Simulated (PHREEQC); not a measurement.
PHREEQC input (ion-association model, wateq4f.dat):

```
SOLUTION 1
  temp 25
  units mmol/kgw
  pH 7 charge
  S(-2) 3.8
  N(-3) 3.8
  Cl 12
  Na 12
END
```

Output:

```
Initial solution 1.

-----------------------------Solution composition------------------------------

	Elements           Molality       Moles

	Cl                1.200e-02   1.200e-02
	N(-3)             3.800e-03   3.800e-03
	Na                1.200e-02   1.200e-02
	S(-2)             3.800e-03   3.800e-03

----------------------------Description of solution----------------------------

                                       pH  =   8.090      Charge balance
                                       pe  =   4.000
                        Activity of water  =   0.999
                 Ionic strength (mol/kgw)  =   1.558e-02
                       Mass of water (kg)  =   1.000e+00
                 Total alkalinity (eq/kg)  =   3.800e-03
                       Temperature (°C)  =  25.00
                  Electrical balance (eq)  =  -2.459e-13
 Percent error, 100*(Cat-|An|)/(Cat+|An|)  =  -0.00
                               Iterations  =   5
                                  Total H  = 1.110314e+02
                                  Total O  = 5.550622e+01

----------------------------Distribution of species----------------------------

                                               Log       Log       Log    mole V
   Species          Molality    Activity  Molality  Activity     Gamma  cm³/mol

   OH-             1.399e-06   1.231e-06    -5.854    -5.910    -0.056     (0)
   H+              9.049e-09   8.130e-09    -8.043    -8.090    -0.046      0.00
   H2O             5.551e+01   9.995e-01     1.744    -0.000     0.000     18.07
Cl            1.200e-02
   Cl-             1.200e-02   1.056e-02    -1.921    -1.976    -0.055     (0)
H(0)          9.325e-28
   H2              4.662e-28   4.679e-28   -27.331   -27.330     0.002     (0)
N(-3)         3.800e-03
   NH4+            3.579e-03   3.159e-03    -2.446    -2.500    -0.054     (0)
   NH3             2.214e-04   2.214e-04    -3.655    -3.655     0.000     (0)
Na            1.200e-02
   Na+             1.200e-02   1.061e-02    -1.921    -1.974    -0.054     (0)
O(0)          3.790e-38
   O2              1.895e-38   1.902e-38   -37.722   -37.721     0.002     (0)
S(-2)         3.800e-03
   HS-             3.577e-03   3.147e-03    -2.446    -2.502    -0.056     (0)
   H2S             2.229e-04   2.237e-04    -3.652    -3.650     0.002     (0)
   S-2             7.605e-08   4.675e-08    -7.119    -7.330    -0.211     (0)

------------------------------Saturation indices-------------------------------

  Phase               SI** log IAP   log K(298 K,   1 atm)

  H2(g)           -24.18    -27.33   -3.15  H2
  H2O(g)           -1.51     -0.00    1.51  H2O
  H2S(g)           -2.65     -3.65   -1.00  H2S
  Halite           -5.53     -3.95    1.58  NaCl
  NH3(g)           -5.42     -3.65    1.77  NH3
  O2(g)           -34.83    -37.72   -2.89  O2
  Sulfur           15.70      0.67  -15.03  S

**For a gas, SI = log10(fugacity). Fugacity = pressure * phi / 1 atm.
  For ideal gases, phi = 1.
```

No solid was allowed to form. Complexes and solids missing from the database can't appear. The polysulfide entries of wateq4f.dat were taken out for this run. Rows of some solids may be left out of the saturation table. The pe isn't typed and stays at its default of 4, so the indices of metals, sulfur and redox gases mean little.
